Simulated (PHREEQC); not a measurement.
Solution (20 °C): 0.028 mol NH4HS, 0.032 mol NaCl and 0.00027 mol NaAsO2 per kg of water. Closed to the air; pH follows from the charge balance.

The numbers come from PHREEQC with the ion-association model, wateq4f.dat.

Problem. Give the saturation index SI = log(IAP/K) of Orpiment (As2S3), As2S3(am) (As2S3), Halite (NaCl), before anything precipitates. Which could form?

Solution. Orpiment -2.91; As2S3(am) -4.37; Halite -4.74. All of them are undersaturated. (pH 8.29.)

A positive SI says that a solid can form, not how fast.
